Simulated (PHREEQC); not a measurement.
PHREEQC input (ion-association model, wateq4f.dat):

```
SOLUTION_SPECIES
  PO4-3 + 3H+ = H3PO4  # constants of phreeqc.dat
    -log_k 21.721
    -delta_h -10.1 kJ
SOLUTION 1
  temp 25
  units mmol/kgw
  pH 7 charge
  Se(6) 1.4
  P 18
  C(4) 1 CO2(g) -3.4
END
```

Output (species under 1e-08 mol/kgw left out):

```
Initial solution 1.

-----------------------------Solution composition------------------------------

	Elements           Molality       Moles

	C(4)              1.352e-05   1.352e-05  Equilibrium with CO2(g)
	P                 1.800e-02   1.800e-02
	Se(6)             1.400e-03   1.400e-03

----------------------------Description of solution----------------------------

                                       pH  =   2.022      Charge balance
                                       pe  =   4.000
                        Activity of water  =   0.999
                 Ionic strength (mol/kgw)  =   1.152e-02
                       Mass of water (kg)  =   1.000e+00
                 Total alkalinity (eq/kg)  =  -2.080e-02
                       Total CO2 (mol/kg)  =   1.352e-05
                       Temperature (°C)  =  25.00
                  Electrical balance (eq)  =  -1.444e-13
 Percent error, 100*(Cat-|An|)/(Cat+|An|)  =  -0.00
                               Iterations  =   9
                                  Total H  = 1.110692e+02
                                  Total O  = 5.558384e+01

----------------------------Distribution of species----------------------------

                                               Log       Log       Log    mole V
   Species          Molality    Activity  Molality  Activity     Gamma  cm³/mol

   H+              1.045e-02   9.497e-03    -1.981    -2.022    -0.042      0.00
   H2O             5.551e+01   9.995e-01     1.744    -0.000     0.000     18.07
C(4)          1.352e-05
   CO2             1.352e-05   1.355e-05    -4.869    -4.868     0.001     (0)
P             1.800e-02
   H3PO4           1.002e-02   1.004e-02    -1.999    -1.998     0.001     (0)
   H2PO4-          7.984e-03   7.182e-03    -2.098    -2.144    -0.046     (0)
   HPO4-2          7.207e-08   4.695e-08    -7.142    -7.328    -0.186     (0)
Se(6)         1.400e-03
   SeO4-2          1.067e-03   6.877e-04    -2.972    -3.163    -0.191     (0)
   HSeO4-          3.332e-04   2.985e-04    -3.477    -3.525    -0.048     (0)

------------------------------Saturation indices-------------------------------

  Phase               SI** log IAP   log K(298 K,   1 atm)

  CO2(g)           -3.40     -4.87   -1.47  CO2
  H2(g)           -12.04    -15.19   -3.15  H2
  H2O(g)           -1.51     -0.00    1.51  H2O
  O2(g)           -59.10    -61.99   -2.89  O2

**For a gas, SI = log10(fugacity). Fugacity = pressure * phi / 1 atm.
  For ideal gases, phi = 1.
```

No solid was allowed to form. H3PO4, which wateq4f.dat lacks, is added to it with the constant of phreeqc.dat. Rows of some solids may be left out of the saturation table. The pe isn't typed and stays at its default of 4, so the indices of metals, sulfur and redox gases mean little.
